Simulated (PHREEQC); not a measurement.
Ca(OH)2 is added in steps, without added water, to 1 kg of water holding 0.031 mol HF, 0.0032 mol NH4HF2, 2.5e-05 mol H4SiO4 and 0.0088 mol H2SO4, at 25 °C. O2 is buffered at 0.21 atm. CO2 from the air is kept out. Only these solids could form: Gypsum, Fluorite, Portlandite, SiO2(a).

Base run: PHREEQC, ion-association model, wateq4f.dat. Each further column changes one thing. The table gives pH.

| Ca(OH)2 added (mol) | base | diluted 5-fold with water | diluted 100-fold with water | 0.00093 mol/kgw CsOH added | no solid may form |
|---|---|---|---|---|---|
| 0 | 1.94 | 2.45 | 3.43 | [?] | 1.94 |
| 0.01031 | 1.98 | 11.90 | 12.20 | 2.00 | 2.65 |
| 0.01719 | 2.04 | 12.25 | 12.40 | 2.07 | 3.20 |
| 0.0275 | 10.33 | 12.46 | 12.46 | 10.90 | 10.31 |
| 0.03781 | 12.18 | 12.46 | 12.46 | 12.20 | 12.13 |
| 0.04469 | 12.38 | 12.46 | 12.46 | [?] | 12.34 |
| 0.055 | 12.43 | 12.46 | 12.46 | 12.44 | [?] |
| 0.06531 | 12.43 | 12.46 | 12.46 | 12.44 | 12.65 |
| 0.07219 | 12.43 | 12.46 | 12.46 | 12.44 | 12.72 |
| 0.0825 | 12.43 | 12.46 | 12.46 | 12.44 | [?] |
| 0.09281 | 12.43 | 12.46 | 12.46 | 12.44 | 12.86 |
| 0.09969 | 12.43 | 12.46 | 12.46 | 12.44 | 12.90 |
| 0.11 | 12.43 | 12.46 | 12.46 | 12.44 | 12.95 |

Q: Fill in the missing entries.

A: 
- 0, 0.00093 mol/kgw CsOH added: 1.96
- 0.04469, 0.00093 mol/kgw CsOH added: 12.39
- 0.055, no solid may form: 12.53
- 0.0825, no solid may form: 12.79

wateq4f.dat counts part of the HF as a dimer, H2F2, which phreeqc.dat doesn't know; its constant is uncertain. SiF6-2 is the database's only silicon fluoride. In at least one series the solution becomes supersaturated in solids that the run did not let form, among them Fluorite, Portlandite.
